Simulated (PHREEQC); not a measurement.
Predominance of Pb at 40 °C: total Pb 9e-06 mol/kgw, in an inert sodium salt; pH is set by adding NaOH or an inert acid, and the ionic strength runs from 0.0011 to 0.52 mol/kgw over the map. No CO2 enters from the air. The second axis is log10 of total S(6) in mol/kgw; Pb is present as Pb, under 0.21 atm of O2. Solids allowed: Litharge, Anglesite, Larnakite. Others were left out.  Each point names the form that holds most of the Pb.

Computed with PHREEQC (ion-association model, wateq4f.dat).

```
log total S(6) | pH from 1 to 9 in steps of 0.67
  -0.9 | ACCCCCCCCCBBB
 -1.32 | AACCCCCCCCBBB
 -1.73 | AACCCCCCCBBBB
 -2.15 | AAAAACCCCBBBB
 -2.57 | AAAAAAAAABBBB
 -2.98 | AAAAAAAAABBBB
  -3.4 | AAAAAAAAAABBB
 -3.82 | AAAAAAAAAABBB
 -4.23 | AAAAAAAAAABBB
 -4.65 | AAAAAAAAAAABB
 -5.07 | AAAAAAAAAAADD
 -5.48 | AAAAAAAAAAADD
  -5.9 | AAAAAAAAAAADD
```

Key: A = Pb+2, B = Larnakite (solid), C = PbSO4 (aq), D = PbOH+.

Phases and species missing from the database can't appear, and slow reactions may keep a real system off this map. Constants without temperature data keep their 25 °C values here.
